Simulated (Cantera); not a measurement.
Feed: 1 mol SiO2, 2.4 mol CO, 11 mol H2.

Points: T (K) = 900, 1050, 1200, 1350, 1500, 1650, 1800, 1950, 2100, 2250, 2400, 2550; P (Pa) = 10, 42, 180, 750, 3200, 13000, 56000, 240000, 1e+06.

Cantera's Mixture.equilibrate('TP', solver="vcs", rtol=1e-11, max_steps=5000) on the NASA tables stopped like this:

```
ERROR: FAILURE its = 5001!

*******************************************************************************
CanteraError thrown by MultiPhase::equilibrate:
VCS solver failed. Return code: -1
*******************************************************************************
```

### Question
What got this run through?

### Answer
This is not unique; one that fits is The failure is numerical, not chemical. The same input converged with solver="gibbs", rtol=1e-10, max_steps=50000, and the result passed a check of the equilibrium conditions:
```
    900         10  C(gr) + SiO2(hqz)
   1050         10  SiO2(hqz)
   1200         10  SiO2(hqz)
   1350         10  SiO2(hqz)
   1500         10  SiO2(hqz)
   1650         10  SiO2(hqz)
   1800         10  gas only
   1950         10  gas only
   2100         10  gas only
   2250         10  gas only
   2400         10  gas only
   2550         10  gas only
    900         42  C(gr) + SiO2(hqz)
   1050         42  SiO2(hqz)
   1200         42  SiO2(hqz)
   1350         42  SiO2(hqz)
   1500         42  SiO2(hqz)
   1650         42  SiO2(hqz)
   1800         42  SiO2(L)
   1950         42  gas only
   2100         42  gas only
   2250         42  gas only
   2400         42  gas only
   2550         42  gas only
    900        180  C(gr) + SiO2(hqz)
   1050        180  SiO2(hqz)
   1200        180  SiO2(hqz)
   1350        180  SiO2(hqz)
   1500        180  SiO2(hqz)
   1650        180  SiO2(hqz)
   1800        180  SiO2(L)
   1950        180  gas only
   2100        180  gas only
   2250        180  gas only
   2400        180  gas only
   2550        180  gas only
    900        750  C(gr) + SiO2(hqz)
   1050        750  SiO2(hqz)
   1200        750  SiO2(hqz)
   1350        750  SiO2(hqz)
   1500        750  SiO2(hqz)
   1650        750  SiO2(hqz)
   1800        750  SiO2(L)
   1950        750  SiO2(L)
   2100        750  gas only
   2250        750  gas only
   2400        750  gas only
   2550        750  gas only
    900       3200  C(gr) + SiO2(hqz)
   1050       3200  SiO2(hqz)
   1200       3200  SiO2(hqz)
   1350       3200  SiO2(hqz)
   1500       3200  SiO2(hqz)
   1650       3200  SiO2(hqz)
   1800       3200  SiO2(L)
   1950       3200  SiO2(L)
   2100       3200  gas only
   2250       3200  gas only
   2400       3200  gas only
   2550       3200  gas only
    900    1.3e+04  C(gr) + SiO2(hqz)
   1050    1.3e+04  SiO2(hqz)
   1200    1.3e+04  SiO2(hqz)
   1350    1.3e+04  SiO2(hqz)
   1500    1.3e+04  SiO2(hqz)
   1650    1.3e+04  SiO2(hqz)
   1800    1.3e+04  SiO2(L)
   1950    1.3e+04  SiO2(L)
   2100    1.3e+04  SiO2(L)
   2250    1.3e+04  gas only
   2400    1.3e+04  gas only
   2550    1.3e+04  gas only
    900    5.6e+04  C(gr) + SiO2(hqz)
   1050    5.6e+04  SiO2(hqz)
   1200    5.6e+04  SiO2(hqz)
   1350    5.6e+04  SiO2(hqz)
   1500    5.6e+04  SiO2(hqz)
   1650    5.6e+04  SiO2(hqz)
   1800    5.6e+04  SiO2(L)
   1950    5.6e+04  SiO2(L)
   2100    5.6e+04  SiO2(L)
   2250    5.6e+04  SiO2(L)
   2400    5.6e+04  gas only
   2550    5.6e+04  gas only
    900    2.4e+05  SiO2(hqz)
   1050    2.4e+05  SiO2(hqz)
   1200    2.4e+05  SiO2(hqz)
   1350    2.4e+05  SiO2(hqz)
   1500    2.4e+05  SiO2(hqz)
   1650    2.4e+05  SiO2(hqz)
   1800    2.4e+05  SiO2(L)
   1950    2.4e+05  SiO2(L)
   2100    2.4e+05  SiO2(L)
   2250    2.4e+05  SiO2(L)
   2400    2.4e+05  SiO2(L)
   2550    2.4e+05  gas only
    900      1e+06  SiO2(hqz)
   1050      1e+06  SiO2(hqz)
   1200      1e+06  SiO2(hqz)
   1350      1e+06  SiO2(hqz)
   1500      1e+06  SiO2(hqz)
   1650      1e+06  SiO2(hqz)
   1800      1e+06  SiO2(L)
   1950      1e+06  SiO2(L)
   2100      1e+06  SiO2(L)
   2250      1e+06  SiO2(L)
   2400      1e+06  SiO2(L)
   2550      1e+06  SiO2(L)
```

The gas is ideal and each condensed phase is pure. The tables hold silica as quartz up to 1696 K and as liquid above; real silica turns to tridymite and cristobalite and melts near 1996 K.
